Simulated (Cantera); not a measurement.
Input (Python, Cantera):

```python
import numpy as np
import cantera as ct

gas = ct.Solution("gri30.yaml")
gas.TPX = 1400, 390000, {'C2H4': 1, 'O2': 1.43, 'N2': 5.37}
reactor = ct.IdealGasConstPressureReactor(gas, energy="on", clone=False)
net = ct.ReactorNet([reactor])
net.rtol, net.atol = 1e-08, 1e-16
show = ['C2H4', 'O2', 'CH2CO', 'CO2', 'H2O2', 'H2']
times = np.geomspace(7e-06, 1, 16)

steps = ct.SolutionArray(gas, extra=["t"])
rows = []
print(f"{'t/s':>10s}{'T/K':>9s}{'P/Pa':>11s}" + "".join(f"{s:>11s}" for s in show))
for t in times:
    while net.time < t:
        t_next = net.step()
        steps.append(gas.state, t=t_next)
    rows.append([np.interp(t, steps.t, y) for y in (steps.T, steps.P, *steps(*show).X.T)])
    print(f"{t:10.3e}{rows[-1][0]:9.1f}{rows[-1][1]:11.4g}" + "".join(f"{x:11.3e}" for x in rows[-1][2:]))
rate = np.gradient(steps.T, steps.t)
print("integrator steps:", len(steps.t))
if steps.T.max() > steps.T[0] + 200:
    print(f"time of steepest temperature rise: {steps.t[rate.argmax()]:.4e} s")
gas.TPX = 1400, 390000, {'C2H4': 1, 'O2': 1.43, 'N2': 5.37}
gas.equilibrate("HP")
print(f"equilibrium (HP): T = {gas.T:.1f} K  " + "  ".join(f"{s} {gas[s].X[0]:.3e}" for s in show))
```

Result:

```
       t/s      T/K       P/Pa       C2H4         O2      CH2CO        CO2       H2O2         H2
 7.000e-06   1400.0    3.9e+05  1.282e-01  1.833e-01  5.926e-07  2.749e-11  6.537e-11  2.829e-06
 1.544e-05   1405.4    3.9e+05  1.265e-01  1.814e-01  6.174e-04  6.987e-06  2.961e-05  5.310e-04
 3.407e-05   2736.5    3.9e+05  6.377e-06  9.947e-06  2.206e-05  1.863e-02  4.411e-09  1.222e-01
 7.518e-05   2719.1    3.9e+05  3.725e-08  1.015e-05  6.493e-07  1.612e-02  4.160e-09  1.333e-01
 1.659e-04   2703.8    3.9e+05  1.745e-13  1.508e-05  1.085e-11  1.599e-02  5.709e-09  1.333e-01
 3.659e-04   2701.0    3.9e+05  2.757e-16  1.685e-05  9.171e-13  1.602e-02  6.232e-09  1.330e-01
 8.073e-04   2702.1    3.9e+05  2.568e-16  1.708e-05  8.617e-13  1.606e-02  6.297e-09  1.328e-01
 1.781e-03   2702.7    3.9e+05  2.487e-16  1.721e-05  8.373e-13  1.608e-02  6.333e-09  1.328e-01
 3.930e-03   2702.9    3.9e+05  2.468e-16  1.725e-05  8.319e-13  1.608e-02  6.342e-09  1.327e-01
 8.670e-03   2702.9    3.9e+05  2.468e-16  1.725e-05  8.316e-13  1.608e-02  6.343e-09  1.327e-01
 1.913e-02   2702.9    3.9e+05  2.468e-16  1.725e-05  8.316e-13  1.608e-02  6.343e-09  1.327e-01
 4.220e-02   2702.9    3.9e+05  2.468e-16  1.725e-05  8.316e-13  1.608e-02  6.343e-09  1.327e-01
 9.311e-02   2702.9    3.9e+05  2.468e-16  1.725e-05  8.316e-13  1.608e-02  6.343e-09  1.327e-01
 2.054e-01   2702.9    3.9e+05  2.468e-16  1.725e-05  8.316e-13  1.608e-02  6.343e-09  1.327e-01
 4.533e-01   2702.9    3.9e+05  2.468e-16  1.725e-05  8.316e-13  1.608e-02  6.343e-09  1.327e-01
 1.000e+00   2702.9    3.9e+05  2.468e-16  1.725e-05  8.316e-13  1.608e-02  6.343e-09  1.327e-01
integrator steps: 1661
time of steepest temperature rise: 1.9905e-05 s
equilibrium (HP): T = 2702.9 K  C2H4 2.682e-16  O2 1.725e-05  CH2CO 9.045e-13  CO2 1.608e-02  H2O2 6.343e-09  H2 1.327e-01
```

Detailed kinetics in Cantera: GRI-Mech 3.0 (53 species, 325 reactions). GRI-Mech 3.0 was tuned for natural gas; its chemistry of ethylene as a main component is partial and can be far from experiment.
